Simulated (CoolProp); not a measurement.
A single-stage vapour-compression cycle with R1234ze(E): evaporating at 310.15 K (dew point), condensing at 372.15 K (bubble point), superheat 5 K, subcooling 2 K, compressor efficiency 0.9, no pressure losses. Each further row changes one setting.

Model: reference Helmholtz-energy equation of state, Thol 2016, in CoolProp.

```csv
case,cooling COP,pressure ratio,discharge temperature (K),refrigerating effect (kJ/kg),volumetric capacity (kJ/m³)
as stated,2.24,4.20,379.1,64.9,2350
evaporating temperature 315.15 K,2.60,3.67,379.2,67.9,2830
condensing temperature 367.15 K,2.74,3.80,373.5,74.7,2710
subcooling 7 K,2.61,4.20,379.1,75.6,2740
superheat 15 K,2.41,4.20,386.5,75.2,2590
compressor efficiency 0.8,1.99,4.20,381.2,64.9,2350
```
